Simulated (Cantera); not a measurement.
**Formation from one mole of Cl2**

Source: NASA polynomial tables (part measured, part estimated), evaluated in Cantera. Values are per mole of reaction as written; species without (g) are pure solids or liquids, kept so even where they would boil at 1 bar.

0.6667 Fe + Cl2(g) → 0.6667 FeCl3

| T (K) | ΔH° (kJ) | ΔS° (J/K) | ΔG° (kJ) | log10 K | condensed phases |
|---|---|---|---|---|---|
| 300 | -266.2 | -146.3 | -222.3 | 38.71 | Fe(α), FeCl3(s) |
| 400 | -264.7 | -142.0 | -207.9 | 27.15 | Fe(α), FeCl3(s) |
| 500 | -262.7 | -137.4 | -194.0 | 20.26 | Fe(α), FeCl3(s) |
| 600 | -231.3 | -82.9 | -181.6 | 15.81 | Fe(α), FeCl3(l) |
| 700 | -228.3 | -78.2 | -173.5 | 12.95 | Fe(α), FeCl3(l) |
| 800 | -225.4 | -74.3 | -165.9 | 10.83 | Fe(α), FeCl3(l) |
| 900 | -222.8 | -71.3 | -158.6 | 9.21 | Fe(α), FeCl3(l) |
| 1000 | -220.8 | -69.2 | -151.6 | 7.92 | Fe(α), FeCl3(l) |
| 1100 | -219.9 | -68.3 | -144.8 | 6.87 | Fe(α), FeCl3(l) |

Mg + Cl2(g) → MgCl2(g)

```csv
T (K),ΔH° (kJ),ΔS° (J/K),ΔG° (kJ),log10 K,condensed phases
300,-392.5,21.4,-398.9,69.45,Mg(s)
400,-392.7,20.8,-401.0,52.36,Mg(s)
500,-393.0,20.2,-403.1,42.11,Mg(s)
600,-393.3,19.5,-405.0,35.26,Mg(s)
700,-393.8,18.8,-407.0,30.37,Mg(s)
800,-394.3,18.1,-408.8,26.69,Mg(s)
900,-395.0,17.3,-410.6,23.83,Mg(s)
1000,-404.4,7.2,-411.5,21.50,Mg(l)
1100,-405.4,6.2,-412.2,19.57,Mg(l)
```

2 Al + Cl2(g) → 2 AlCl(g)

| T (K) | ΔH° (kJ) | ΔS° (J/K) | ΔG° (kJ) | log10 K | condensed phases |
|---|---|---|---|---|---|
| 300 | -103.0 | 176.2 | -155.8 | 27.13 | Al(s) |
| 400 | -104.4 | 172.0 | -173.2 | 22.62 | Al(s) |
| 500 | -106.0 | 168.4 | -190.2 | 19.87 | Al(s) |
| 600 | -107.8 | 165.2 | -206.9 | 18.01 | Al(s) |
| 700 | -109.8 | 162.1 | -223.3 | 16.66 | Al(s) |
| 800 | -112.1 | 159.1 | -239.3 | 15.63 | Al(s) |
| 900 | -114.7 | 155.9 | -255.1 | 14.80 | Al(s) |
| 1000 | -138.9 | 130.2 | -269.0 | 14.05 | Al(l) |
| 1100 | -141.4 | 127.7 | -281.9 | 13.39 | Al(l) |

2 Cs + Cl2(g) → 2 CsCl

```
T (K)  ΔH° (kJ)  ΔS° (J/K)  ΔG° (kJ)  log10 K  condensed phases
-----  --------  ---------  --------  -------  ----------------
300      -885.7     -191.1    -828.3   144.22    Cs(s), CsCl(s)
400      -889.1     -202.8    -808.0   105.51    Cs(l), CsCl(s)
500      -887.8     -200.0    -787.8    82.30    Cs(l), CsCl(s)
600      -885.9     -196.6    -768.0    66.86    Cs(l), CsCl(s)
700      -883.5     -192.9    -748.5    55.85    Cs(l), CsCl(s)
800      -872.9     -178.7    -730.0    47.66    Cs(l), CsCl(s)
900      -869.7     -174.9    -712.3    41.34    Cs(l), CsCl(s)
1000     -832.6     -134.6    -697.9    36.46    Cs(l), CsCl(l)
1100     -826.9     -129.3    -684.7    32.52    Cs(l), CsCl(l)
```
